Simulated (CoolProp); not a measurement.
The fluid at 450.96 K and 1.98 MPa is throttled through a valve to 0.967 MPa with no heat exchange. The same conditions are run with several fluids, on thermodynamics alone (safety and materials aside).

Model: reference Helmholtz-energy equation of state of each fluid (chloromethane (R40): Thol 2014; methane: Setzmann 1991; isobutene: Lemmon 2005; R115: Lemmon 2016; 1-butene: Lemmon 2005), in CoolProp.

Problem. Rank chloromethane (R40), methane, isobutene, R115, 1-butene by temperature change (K), highest first.

Solution. methane (-1.6), R115 (-5.0), isobutene (-8.1), 1-butene (-8.4), chloromethane (R40) (-10.6)

| fluid | final density (kg/m³) |
|---|---|
| chloromethane (R40) | 14.0 |
| methane | 4.16 |
| isobutene | 15.9 |
| R115 | 42.2 |
| 1-butene | 15.9 |
